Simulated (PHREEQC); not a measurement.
Part of a PHREEQC output (ion-association model, phreeqc.dat) (species under 1e-09 mol/kgw left out):

```
Initial solution 1.

-----------------------------Solution composition------------------------------

	Elements           Molality       Moles

	S(6)              2.300e-02   2.300e-02

----------------------------Description of solution----------------------------

                                       pH  =   1.567      Charge balance
                                       pe  =   4.000
    Specific Conductance (µS/cm,  30°C)  = 12683
                        Density (g/cm³)  =   0.99717
                               Volume (L)  =   1.00510
                        Activity of water  =   0.999
                 Ionic strength (mol/kgw)  =   3.986e-02
                       Mass of water (kg)  =   1.000e+00
                 Total alkalinity (eq/kg)  =  -4.600e-02
                       Temperature (°C)  =  30.00
                  Electrical balance (eq)  =   2.033e-12
 Percent error, 100*(Cat-|An|)/(Cat+|An|)  =   0.00
                               Iterations  =   9
                                  Total H  = 1.110584e+02
                                  Total O  = 5.559822e+01

----------------------------Distribution of species----------------------------

                                               Log       Log       Log    mole V
   Species          Molality    Activity  Molality  Activity     Gamma  cm³/mol

   H+              3.143e-02   2.709e-02    -1.503    -1.567    -0.065      0.00
   H2O             5.551e+01   9.991e-01     1.744    -0.000     0.000     18.09
S(6)          2.300e-02
   HSO4-           1.457e-02   1.213e-02    -1.837    -1.916    -0.079     40.74
   SO4-2           8.431e-03   4.121e-03    -2.074    -2.385    -0.311     15.73

------------------------------Saturation indices-------------------------------

  Phase               SI** log IAP   log K(303 K,   1 atm)

  H2(g)           -11.19    -14.31   -3.11  H2
  H2O(g)           -1.38     -0.00    1.38  H2O
  O2(g)           -59.26    -62.18   -2.93  O2

**For a gas, SI = log10(fugacity). Fugacity = pressure * phi / 1 atm.
  For ideal gases, phi = 1.
```

Q: What share of the S does its main species hold, and what mean charge does dissolved S carry?

A: HSO4- holds 63 % of the S; over all its species the charge per S is -1.37.

Precipitation was switched off in this run. Rows of some solids may be left out of the saturation table. The pe isn't typed and stays at its default of 4, so the indices of metals, sulfur and redox gases mean little.
